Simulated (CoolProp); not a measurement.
A single-stage vapour-compression cycle with CHF3 (R23): evaporating at 207.15 K (dew point), condensing at 265.15 K (bubble point), superheat 0 K, subcooling 5 K, compressor efficiency 0.65, no pressure losses. Each further row changes one setting.

Model: reference Helmholtz-energy equation of state, Penoncello 2003, in CoolProp.

```json
[
 {"case": "as stated", "cooling COP": "1.70", "pressure ratio": "8.47", "discharge temperature (K)": "345.3", "refrigerating effect (kJ/kg)": "152", "volumetric capacity (kJ/m³)": "1570"},
 {"case": "evaporating temperature 212.15 K", "cooling COP": "1.95", "pressure ratio": "6.70", "discharge temperature (K)": "335.2", "refrigerating effect (kJ/kg)": "154", "volumetric capacity (kJ/m³)": "1990"},
 {"case": "condensing temperature 260.15 K", "cooling COP": "1.93", "pressure ratio": "7.32", "discharge temperature (K)": "335.1", "refrigerating effect (kJ/kg)": "160", "volumetric capacity (kJ/m³)": "1650"},
 {"case": "subcooling 10 K", "cooling COP": "1.78", "pressure ratio": "8.47", "discharge temperature (K)": "345.3", "refrigerating effect (kJ/kg)": "160", "volumetric capacity (kJ/m³)": "1650"},
 {"case": "superheat 10 K", "cooling COP": "1.67", "pressure ratio": "8.47", "discharge temperature (K)": "359.9", "refrigerating effect (kJ/kg)": "159", "volumetric capacity (kJ/m³)": "1550"},
 {"case": "compressor efficiency 0.55", "cooling COP": "1.44", "pressure ratio": "8.47", "discharge temperature (K)": "363.4", "refrigerating effect (kJ/kg)": "152", "volumetric capacity (kJ/m³)": "1570"}
]
```
